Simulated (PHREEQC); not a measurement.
PHREEQC input (ion-association model, wateq4f.dat):

```
SOLUTION 1
  temp 66
  units mol/kgw
  pH 7 charge
  N(5) 0.068
  K 0.01
  S(6) 0.01
  Cu(2) 0.01
END
```

Output:

```
Initial solution 1.

-----------------------------Solution composition------------------------------

	Elements           Molality       Moles

	Cu(2)             1.000e-02   1.000e-02
	K                 1.000e-02   1.000e-02
	N(5)              6.800e-02   6.800e-02
	S(6)              1.000e-02   1.000e-02

----------------------------Description of solution----------------------------

                                       pH  =   1.387      Charge balance
                                       pe  =   4.000
                        Activity of water  =   0.997
                 Ionic strength (mol/kgw)  =   9.003e-02
                       Mass of water (kg)  =   1.000e+00
                 Total alkalinity (eq/kg)  =  -5.800e-02
                       Temperature (°C)  =  66.00
                  Electrical balance (eq)  =   1.301e-17
 Percent error, 100*(Cat-|An|)/(Cat+|An|)  =   0.00
                               Iterations  =   9
                                  Total H  = 1.110704e+02
                                  Total O  = 5.575022e+01

----------------------------Distribution of species----------------------------

                                               Log       Log       Log    mole V
   Species          Molality    Activity  Molality  Activity     Gamma  cm³/mol

   H+              5.011e-02   4.101e-02    -1.300    -1.387    -0.087      0.00
   OH-             4.084e-12   3.079e-12   -11.389   -11.512    -0.123     (0)
   H2O             5.551e+01   9.975e-01     1.744    -0.001     0.000     18.38
Cu(2)         1.000e-02
   Cu+2            9.485e-03   3.658e-03    -2.023    -2.437    -0.414     (0)
   CuSO4           5.151e-04   5.259e-04    -3.288    -3.279     0.009     (0)
   CuOH+           1.168e-09   8.896e-10    -8.932    -9.051    -0.118     (0)
   Cu2(OH)2+2      3.503e-11   1.241e-11   -10.456   -10.906    -0.451     (0)
   Cu(OH)2         4.428e-14   4.521e-14   -13.354   -13.345     0.009     (0)
   Cu(OH)3-        8.589e-26   6.626e-26   -25.066   -25.179    -0.113     (0)
   Cu(OH)4-2       9.080e-37   3.215e-37   -36.042   -36.493    -0.451     (0)
H(0)          1.629e-14
   H2              8.146e-15   8.316e-15   -14.089   -14.080     0.009     (0)
K             1.000e-02
   K+              9.930e-03   7.509e-03    -2.003    -2.124    -0.121     (0)
   KSO4-           6.959e-05   5.433e-05    -4.157    -4.265    -0.108     (0)
N(5)          6.800e-02
   NO3-            6.800e-02   5.070e-02    -1.167    -1.295    -0.127     (0)
O(0)          0.000e+00
   O2              0.000e+00   0.000e+00   -52.599   -52.590     0.009     (0)
S(6)          1.000e-02
   HSO4-           7.885e-03   6.062e-03    -2.103    -2.217    -0.114     (0)
   SO4-2           1.530e-03   5.490e-04    -2.815    -3.260    -0.445     (0)
   CuSO4           5.151e-04   5.259e-04    -3.288    -3.279     0.009     (0)
   KSO4-           6.959e-05   5.433e-05    -4.157    -4.265    -0.108     (0)

------------------------------Saturation indices-------------------------------

  Phase               SI** log IAP   log K(339 K,   1 atm)

  Antlerite       -13.32     -5.03    8.29  Cu3(OH)4SO4
  Brochantite     -20.03     -4.69   15.34  Cu4(OH)6SO4
  Chalcanthite     -3.19     -5.70   -2.51  CuSO4:5H2O
  Cu(OH)2          -6.95      0.34    7.29  Cu(OH)2
  Cu2(OH)3NO3      -9.71     -2.01    7.70  Cu2(OH)3NO3
  CuOCuSO4        -13.74     -5.36    8.38  CuO:CuSO4
  CuSO4            -7.10     -5.70    1.40  CuSO4
  H2(g)           -10.77    -14.08   -3.31  H2
  H2O(g)           -0.58     -0.00    0.58  H2O
  Langite         -17.97     -4.69   13.28  Cu4(OH)6SO4:H2O
  O2(g)           -49.51    -52.59   -3.08  O2
  Tenorite         -5.93      0.34    6.27  CuO

**For a gas, SI = log10(fugacity). Fugacity = pressure * phi / 1 atm.
  For ideal gases, phi = 1.
```

No solid was allowed to form. Complexes and solids missing from the database can't appear. Constants without temperature data keep their 25 °C values here. Rows of some solids may be left out of the saturation table. The pe isn't typed and stays at its default of 4, so the indices of metals, sulfur and redox gases mean little. Solids whose constants lack an enthalpy keep their 25 °C log K in the table.
